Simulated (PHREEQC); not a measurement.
3 mol of Pyrite (FeS2) reacts with 1 kg of water at 25 °C by the database's rate law, with log area 1 (m² per mol), exponents 0.67, 0.5 (O2) and -0.11 (H+). Oxygen alone is held at its pressure in air (log pO2 = -0.68). The system is closed to CO2. Precipitation was switched off in this run.

All values are PHREEQC results (ion-association model, phreeqc.dat), not measurements.

```
time (s)    pH  dissolved Fe (mol/kgw)  dissolved S (mol/kgw)
--------  ----  ----------------------  ---------------------
12500     3.60                0.000108               0.000216
25000     3.38                0.000203               0.000406
37500     3.26                0.000294               0.000588
50000     3.18                0.000383               0.000766
62500     3.12                0.000471               0.000941
75000     3.07                0.000557                0.00111
87500     3.03                0.000642                0.00128
100000    3.00                0.000726                0.00145
112500    2.97                0.000810                0.00162
125000    2.94                0.000893                0.00179
137500    2.91                0.000976                0.00195
150000    2.89                 0.00106                0.00212
162500    2.87                 0.00114                0.00228
175000    2.85                 0.00122                0.00244
187500    2.83                 0.00130                0.00260
200000    2.82                 0.00138                0.00276
```

Along this series the solution becomes supersaturated in solids that the run did not let form, among them Fe(OH)3(a).
